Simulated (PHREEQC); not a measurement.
Part of a PHREEQC output (ion-association model, phreeqc.dat) (species under 1e-09 mol/kgw left out):

```
Initial solution 1.

-----------------------------Solution composition------------------------------

	Elements           Molality       Moles

	Cl                3.420e-01   3.420e-01
	Cu(2)             5.100e-02   5.100e-02
	K                 2.600e-01   2.600e-01
	N(5)              1.020e-01   1.020e-01

----------------------------Description of solution----------------------------

                                       pH  =   1.202      Charge balance
                                       pe  =   4.000
    Specific Conductance (µS/cm,  25°C)  = 59838
                        Density (g/cm³)  =   1.01799
                               Volume (L)  =   1.01370
                        Activity of water  =   0.986
                 Ionic strength (mol/kgw)  =   4.745e-01
                       Mass of water (kg)  =   1.000e+00
                 Total alkalinity (eq/kg)  =  -8.200e-02
                       Temperature (°C)  =  25.00
                  Electrical balance (eq)  =   2.938e-12
 Percent error, 100*(Cat-|An|)/(Cat+|An|)  =   0.00
                               Iterations  =   9
                                  Total H  = 1.110944e+02
                                  Total O  = 5.581222e+01

----------------------------Distribution of species----------------------------

                                               Log       Log       Log    mole V
   Species          Molality    Activity  Molality  Activity     Gamma  cm³/mol

   H+              8.200e-02   6.282e-02    -1.086    -1.202    -0.116      0.00
   H2O             5.551e+01   9.860e-01     1.744    -0.006     0.000     18.07
Cl            3.420e-01
   Cl-             3.315e-01   2.166e-01    -0.480    -0.664    -0.185     18.67
   CuCl+           9.282e-03   6.070e-03    -2.032    -2.217    -0.184      1.59
   CuCl2           6.329e-04   7.060e-04    -3.199    -3.151     0.047     31.02
   CuCl3-          8.295e-07   5.425e-07    -6.081    -6.266    -0.184     (0)
   CuCl4-2         2.687e-09   5.888e-10    -8.571    -9.230    -0.659     (0)
Cu(2)         5.100e-02
   Cu+2            4.108e-02   1.041e-02    -1.386    -1.982    -0.596    -25.46
   CuCl+           9.282e-03   6.070e-03    -2.032    -2.217    -0.184      1.59
   CuCl2           6.329e-04   7.060e-04    -3.199    -3.151     0.047     31.02
   CuCl3-          8.295e-07   5.425e-07    -6.081    -6.266    -0.184     (0)
   CuCl4-2         2.687e-09   5.888e-10    -8.571    -9.230    -0.659     (0)
   CuOH+           2.499e-09   1.634e-09    -8.602    -8.787    -0.184     (0)
K             2.600e-01
   K+              2.600e-01   1.683e-01    -0.585    -0.774    -0.189      9.54
N(5)          1.020e-01
   NO3-            1.020e-01   6.300e-02    -0.991    -1.201    -0.209     30.15

------------------------------Saturation indices-------------------------------

  Phase               SI** log IAP   log K(298 K,   1 atm)

  H2(g)           -10.45    -13.55   -3.10  H2
  H2O(g)           -1.51     -0.01    1.50  H2O
  O2(g)           -62.39    -65.28   -2.89  O2
  Sylvite          -2.34     -1.44    0.90  KCl

**For a gas, SI = log10(fugacity). Fugacity = pressure * phi / 1 atm.
  For ideal gases, phi = 1.
```

Q: What share of the Cu does its main species hold, and what mean charge does dissolved Cu carry?

A: Cu+2 holds 81 % of the Cu; over all its species the charge per Cu is 1.79.

This is a speciation only: nothing precipitates in the calculation. Rows of some solids may be left out of the saturation table. The pe isn't typed and stays at its default of 4, so the indices of metals, sulfur and redox gases mean little.
